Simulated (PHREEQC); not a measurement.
**Brine**

Dissolve 1.7 mol K2CO3, 0.022 mol Na2SO4 and 3.2e-05 mol H4SiO4 per kg of water at 90 °C. Closed to the air; pH follows from the charge balance.

The numbers come from PHREEQC with the Pitzer model, pitzer.dat.

**Question.** Give the saturation index SI = log(IAP/K) of Glaserite (NaK3(SO4)2), Arcanite (K2SO4), Thenardite (Na2SO4), SiO2(a) (SiO2), before anything precipitates. Which could form?

**Answer.** Glaserite -4.03; Arcanite -1.01; Thenardite -5.98; SiO2(a) -5.52. All of them are undersaturated. (pH 11.19.)

In brines, pH and single-ion activities rest on the MacInnes convention. At this temperature some constants are extrapolated from 25 °C, and those without enthalpy data are left unchanged.
